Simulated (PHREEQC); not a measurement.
Part of a PHREEQC output (ion-association model, phreeqc.dat) (species under 1e-09 mol/kgw left out):

```
Initial solution 1.

-----------------------------Solution composition------------------------------

	Elements           Molality       Moles

	Cl                6.700e-05   6.700e-05
	Na                3.400e-02   3.400e-02
	S(6)              1.990e-02   1.990e-02
	Zn                2.900e-03   2.900e-03

----------------------------Description of solution----------------------------

                                       pH  =   4.830      Charge balance
                                       pe  =   4.000
    Specific Conductance (µS/cm,  80°C)  = 8784
                        Density (g/cm³)  =   0.97432
                               Volume (L)  =   1.02932
                        Activity of water  =   0.999
                 Ionic strength (mol/kgw)  =   5.361e-02
                       Mass of water (kg)  =   1.000e+00
                 Total alkalinity (eq/kg)  =  -6.700e-05
                       Temperature (°C)  =  80.00
                  Electrical balance (eq)  =  -3.040e-17
 Percent error, 100*(Cat-|An|)/(Cat+|An|)  =  -0.00
                               Iterations  =   6
                                  Total H  = 1.110125e+02
                                  Total O  = 5.558582e+01

----------------------------Distribution of species----------------------------

                                               Log       Log       Log    mole V
   Species          Molality    Activity  Molality  Activity     Gamma  cm³/mol

   H+              1.767e-05   1.478e-05    -4.753    -4.830    -0.078      0.00
   OH-             2.213e-08   1.742e-08    -7.655    -7.759    -0.104     -4.28
   H2O             5.551e+01   9.991e-01     1.744    -0.000     0.000     18.54
Cl            6.700e-05
   Cl-             6.619e-05   5.233e-05    -4.179    -4.281    -0.102     17.66
   ZnCl+           8.101e-07   6.425e-07    -6.091    -6.192    -0.101     16.07
Na            3.400e-02
   Na+             3.249e-02   2.606e-02    -1.488    -1.584    -0.096      0.36
   NaSO4-          1.506e-03   1.216e-03    -2.822    -2.915    -0.093     11.16
S(6)          1.990e-02
   SO4-2           1.672e-02   6.935e-03    -1.777    -2.159    -0.382     16.24
   NaSO4-          1.506e-03   1.216e-03    -2.822    -2.915    -0.093     11.16
   ZnSO4           1.352e-03   1.368e-03    -2.869    -2.864     0.005     16.79
   Zn(SO4)2-2      1.333e-04   5.395e-05    -3.875    -4.268    -0.393     13.81
   HSO4-           5.120e-05   4.084e-05    -4.291    -4.389    -0.098     41.58
Zn            2.900e-03
   Zn+2            1.413e-03   5.887e-04    -2.850    -3.230    -0.380    -27.82
   ZnSO4           1.352e-03   1.368e-03    -2.869    -2.864     0.005     16.79
   Zn(SO4)2-2      1.333e-04   5.395e-05    -3.875    -4.268    -0.393     13.81
   ZnOH+           1.852e-06   1.477e-06    -5.732    -5.831    -0.098     (0)
   ZnCl+           8.101e-07   6.425e-07    -6.091    -6.192    -0.101     16.07

------------------------------Saturation indices-------------------------------

  Phase               SI** log IAP   log K(353 K,   1 atm)

  H2(g)           -17.88    -21.01   -3.13  H2
  H2O(g)           -0.33     -0.00    0.33  H2O
  Halite           -7.47     -5.87    1.61  NaCl
  O2(g)           -32.27    -35.37   -3.11  O2
  Zn(OH)2(e)       -5.07      6.43   11.50  Zn(OH)2

**For a gas, SI = log10(fugacity). Fugacity = pressure * phi / 1 atm.
  For ideal gases, phi = 1.
```

Question: What share of the Cl does its main species hold, and what mean charge does dissolved Cl carry?

Answer: Cl- holds 99 % of the Cl; over all its species the charge per Cl is -0.98.

No solid was allowed to form. Species that the database lacks are ignored. Constants without temperature data keep their 25 °C values here. Rows of some solids may be left out of the saturation table. The pe isn't typed and stays at its default of 4, so the indices of metals, sulfur and redox gases mean little. Solids whose constants lack an enthalpy keep their 25 °C log K in the table.
